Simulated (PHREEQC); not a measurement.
PHREEQC input (ion-association model, wateq4f.dat):

```
SOLUTION 1
  temp 20
  units mol/kgw
  pH 7 charge
  S(6) 0.11
  Mn(2) 0.11
  F 0.00012
  Na 0.000181
  Cl 6.1e-05
END
```

Output (species under 1e-12 mol/kgw left out):

```
Initial solution 1.

-----------------------------Solution composition------------------------------

	Elements           Molality       Moles

	Cl                6.100e-05   6.100e-05
	F                 1.200e-04   1.200e-04
	Mn(2)             1.100e-01   1.100e-01
	Na                1.810e-04   1.810e-04
	S(6)              1.100e-01   1.100e-01

----------------------------Description of solution----------------------------

                                       pH  =   6.438      Charge balance
                                       pe  =   4.000
                        Activity of water  =   0.997
                 Ionic strength (mol/kgw)  =   2.453e-01
                       Mass of water (kg)  =   1.000e+00
                 Total alkalinity (eq/kg)  =   2.722e-15
                       Temperature (°C)  =  20.00
                  Electrical balance (eq)  =   2.519e-10
 Percent error, 100*(Cat-|An|)/(Cat+|An|)  =   0.00
                               Iterations  =   7
                                  Total H  = 1.110124e+02
                                  Total O  = 5.594622e+01

----------------------------Distribution of species----------------------------

                                               Log       Log       Log    mole V
   Species          Molality    Activity  Molality  Activity     Gamma  cm³/mol

   H+              4.612e-07   3.648e-07    -6.336    -6.438    -0.102      0.00
   OH-             2.681e-08   1.856e-08    -7.572    -7.732    -0.160     (0)
   H2O             5.551e+01   9.971e-01     1.744    -0.001     0.000     18.05
Cl            6.100e-05
   Cl-             5.677e-05   3.963e-05    -4.246    -4.402    -0.156     (0)
   MnCl+           4.227e-06   3.075e-06    -5.374    -5.512    -0.138     (0)
   MnCl2           5.027e-11   5.319e-11   -10.299   -10.274     0.025     (0)
F             1.200e-04
   F-              1.066e-04   7.379e-05    -3.972    -4.132    -0.160     (0)
   MnF+            1.337e-05   9.721e-06    -4.874    -5.012    -0.138     (0)
   HF              3.490e-08   3.693e-08    -7.457    -7.433     0.025     (0)
   NaF             4.939e-09   5.226e-09    -8.306    -8.282     0.025     (0)
   HF2-            1.448e-11   1.003e-11   -10.839   -10.999    -0.160     (0)
Mn(2)         1.100e-01
   Mn+2            6.129e-02   1.904e-02    -1.213    -1.720    -0.508     (0)
   MnSO4           4.870e-02   5.153e-02    -1.313    -1.288     0.025     (0)
   MnF+            1.337e-05   9.721e-06    -4.874    -5.012    -0.138     (0)
   MnCl+           4.227e-06   3.075e-06    -5.374    -5.512    -0.138     (0)
   MnOH+           1.215e-06   8.838e-07    -5.915    -6.054    -0.138     (0)
   MnCl2           5.027e-11   5.319e-11   -10.299   -10.274     0.025     (0)
Na            1.810e-04
   Na+             1.674e-04   1.231e-04    -3.776    -3.910    -0.133     (0)
   NaSO4-          1.362e-05   1.001e-05    -4.866    -4.999    -0.133     (0)
   NaF             4.939e-09   5.226e-09    -8.306    -8.282     0.025     (0)
S(6)          1.100e-01
   SO4-2           6.129e-02   1.677e-02    -1.213    -1.776    -0.563     (0)
   MnSO4           4.870e-02   5.153e-02    -1.313    -1.288     0.025     (0)
   NaSO4-          1.362e-05   1.001e-05    -4.866    -4.999    -0.133     (0)
   HSO4-           7.459e-07   5.344e-07    -6.127    -6.272    -0.145     (0)

------------------------------Saturation indices-------------------------------

  Phase               SI** log IAP   log K(293 K,   1 atm)

  Birnessite      -11.57     32.03   43.60  MnO2
  H2(g)           -20.88    -24.00   -3.13  H2
  H2O(g)           -1.64     -0.00    1.64  H2O
  Halite           -9.88     -8.31    1.57  NaCl
  Hausmannite      -7.95     54.34   62.29  Mn3O4
  Manganite        -3.75     21.59   25.34  MnOOH
  Mirabilite       -8.26     -9.61   -1.35  Na2SO4:10H2O
  MnCl2:4H2O      -13.02    -10.53    2.49  MnCl2:4H2O
  MnSO4            -6.36     -3.50    2.86  MnSO4
  Nsutite         -10.54     32.03   42.56  MnO2
  O2(g)           -43.16    -46.02   -2.85  O2
  Pyrochroite      -4.05     11.15   15.20  Mn(OH)2
  Pyrolusite      -10.17     32.03   42.19  MnO2
  Thenardite       -9.42     -9.60   -0.17  Na2SO4

**For a gas, SI = log10(fugacity). Fugacity = pressure * phi / 1 atm.
  For ideal gases, phi = 1.
```

No solid was allowed to form. Rows of some solids may be left out of the saturation table. The pe isn't typed and stays at its default of 4, so the indices of metals, sulfur and redox gases mean little.
